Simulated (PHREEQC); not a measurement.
0.028 mol of Quartz (SiO2) reacts with 1 kg of water at 40 °C by the database's rate law, with 5.5 m² per mol, salt factor 1. Oxygen is held at 0.21 atm. CO2 is held at log p = -2.5 (atm). Precipitation was switched off in this run.

Base run: PHREEQC, ion-association model, phreeqc.dat. Each further column changes one thing. The table gives dissolved Si (mol/kgw).

```
time (s)      base  surface area ten times larger  temperature from 40 to 55 °C
--------  --------  -----------------------------  ----------------------------
10000     1.78e-10                        1.78e-9                      8.64e-10
15800     2.81e-10                        2.81e-9                       1.37e-9
39800     7.09e-10                        7.09e-9                       3.44e-9
63100      1.12e-9                        1.12e-8                       5.45e-9
100000     1.78e-9                        1.78e-8                       8.64e-9
251000     4.47e-9                        4.47e-8                       2.17e-8
398000     7.09e-9                        7.09e-8                       3.44e-8
1000000    1.78e-8                        1.78e-7                       8.64e-8
1580000    2.81e-8                        2.81e-7                       1.37e-7
2510000    4.47e-8                        4.46e-7                       2.17e-7
6310000    1.12e-7                        1.12e-6                       5.45e-7
1.00e7     1.78e-7                        1.77e-6                       8.63e-7
```

Constants without temperature data keep their 25 °C values here.
